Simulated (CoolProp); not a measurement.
A single-stage vapour-compression cycle with the fluid: evaporating at 271.15 K (dew point), condensing at 315.15 K (bubble point), superheat 8 K, subcooling 0 K, compressor efficiency 0.75, no pressure losses. The same conditions are run with several fluids, on thermodynamics alone (safety and materials aside).

The numbers come from the reference Helmholtz-energy equation of state of each fluid (chlorine: Thol 2021; n-butane: Bücker 2006; n-pentane: Thol 2019; neopentane: Lemmon 2006; R245fa: Akasaka 2015; 1-butene: Lemmon 2005) in CoolProp.

| fluid | cooling COP | pressure ratio | discharge temperature (K) | refrigerating effect (kJ/kg) | volumetric capacity (kJ/m³) |
|---|---|---|---|---|---|
| chlorine | 3.82 | 3.48 | 407.1 | 228 | 2540 |
| n-butane | 3.85 | 4.18 | 329.0 | 294 | 729 |
| n-pentane | 3.92 | 5.54 | 326.8 | 298 | 209 |
| neopentane | 3.75 | 4.36 | 320.9 | 236 | 497 |
| R245fa | 3.85 | 5.51 | 329.7 | 155 | 445 |
| 1-butene | 3.87 | 4.04 | 335.1 | 299 | 903 |
